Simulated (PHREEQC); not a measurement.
0.036 g of hydrous ferric oxide (600 m²/g; 0.2 weak and 0.005 strong sites per Fe, Dzombak-Morel constants, diffuse double layer) in 1 kg of water with 0.1 mol/kgw of an inert sodium salt and 0.00022 mmol/kgw H3BO3, 0.00012 mmol/kgw NaAsO2 and 0.077 mmol/kgw NaH2PO4, at 25 °C; the pH is set by adding NaOH or the inert anion's acid. No oxygen is let in. No CO2 enters from the air. Nothing may precipitate in this run.

Base run: PHREEQC, ion-association model, wateq4f.dat. Each further column changes one thing. The table gives As sorbed (%).

```tsv
pH	base	no electrostatic term (-no_edl)	background salt from 0.1 to 0.01 mol/kgw	oxide from 0.036 to 0.18 g/kgw
3	0.4	0.1	0.6	50.2
4	2.4	0.6	2.8	86.6
4.5	5.4	(withheld)	5.6	93.0
5.5	19.7	14.3	(withheld)	(withheld)
6	32.7	31.0	30.2	97.6
7	67.5	69.3	63.0	(withheld)
8	88.4	83.2	86.6	98.2
8.5	90.6	81.0	89.9	98.2
9.5	79.6	40.8	81.7	95.1
10	58.3	(withheld)	63.6	87.5
11	9.6	20.8	14.7	34.6
```

Question: Complete the blanks.

Answer: 
- 4.5, no electrostatic term (-no_edl): 1.8
- 5.5, background salt from 0.1 to 0.01 mol/kgw: 18.4
- 5.5, oxide from 0.036 to 0.18 g/kgw: 97.0
- 7, oxide from 0.036 to 0.18 g/kgw: 98.0
- 10, no electrostatic term (-no_edl): 15.6

H3PO4, which wateq4f.dat lacks, is added to it with the constant of phreeqc.dat. The oxide is taken as insoluble; below pH 4 it would dissolve.
